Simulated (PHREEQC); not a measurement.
# Brine with brine

Solution A (1.8 mol/kgw Na2CO3, 0.028 mol/kgw Na2B4O7 and 0.14 mol/kgw KBr) is mixed with solution B (0.084 mol K2CO3, 0.00015 mol MgSO4 and 0.0032 mol KBr per kg of water) at 25 °C; shares are by mass of water, 1 kg in all. No CO2 enters from the air. Solids allowed: Arcanite, Bloedite, Brucite, Burkeite, Epsomite, Glaserite, Hexahydrite, Kalicinite, Kieserite, Leonite, Nesquehonite, Mirabilite, Misenite, Nahcolite, Natron, Schoenite, Thenardite, Trona, Borax, Boric_acid,s, KB5O8:4H2O, K2B4O7:4H2O, NaBO2:4H2O, NaB5O8:5H2O. Others were left out.

The series has 11 steps of share of solution B, from 0 to 1.

Computed with PHREEQC (Pitzer model, pitzer.dat).

**Question.** Which solids form, in which order, and at which step of the series does each first stand?

**Answer.** Brucite from share of solution B = 1 (pH 11.34).

Complexes and solids missing from the database can't appear. In brines, pH and single-ion activities rest on the MacInnes convention.
